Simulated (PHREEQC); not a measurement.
Solution (52 °C): 0.003 mol/kgw MgCl2, 1.1e-05 mol/kgw CO2 and 0.044 mol/kgw MgSO4. Closed to the air; pH follows from the charge balance.

All values are PHREEQC results (ion-association model, wateq4f.dat), not measurements.

Each row changes one thing in this solution. This is a speciation only: nothing precipitates in the calculation.

| case | pH | ionic strength (mol/kgw) | Mg+2 (mol/kgw) | MgOH+ (mol/kgw) | SI of Brucite (Mg(OH)2) |
|---|---|---|---|---|---|
| as made | 5.84 | 0.0812 | 0.0210 | 2.54e-7 | -5.57 |
| MgSO4 left out | 5.66 | 0.00900 | 0.00300 | 3.45e-8 | -6.57 |
| temperature from 52 to 90 °C | 5.86 | … | 0.0161 | 2.69e-6 | … |
| diluted 5-fold with water | … | 0.0216 | 0.00555 | 1.67e-7 | -5.43 |
| MgSO4 from 0.044 to 0.44 mol/kgw | 6.00 | 0.497 | 0.125 | 1.64e-6 | -4.66 |
| CO2 left out | 6.40 | 0.0812 | 0.0210 | 9.25e-7 | -4.45 |

**Question.** Fill in the missing entries.

**Answer.** 
- temperature from 52 to 90 °C, ionic strength (mol/kgw): 0.0614
- temperature from 52 to 90 °C, SI of Brucite (Mg(OH)2): -3.74
- diluted 5-fold with water, pH: 6.13

Away from 25 °C the constants follow the database's enthalpies or fits; those with neither stay at their 25 °C values.
